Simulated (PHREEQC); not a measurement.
A solution holds 0.028 mol/kgw MgCl2, 0.00039 mol/kgw Na2CO3 and 4.8e-05 mol/kgw NaCl, at 17 °C. Closed to the air; pH follows from the charge balance.

Computed with PHREEQC (ion-association model, wateq4f.dat).

Task: Give the saturation index SI = log(IAP/K) of Brucite (Mg(OH)2), Magnesite (MgCO3), before anything precipitates. Which could form?

Result: Brucite +0.03; Magnesite +1.27. Supersaturated: Brucite, Magnesite. (pH 9.67.)

A positive SI says that a solid can form, not how fast.
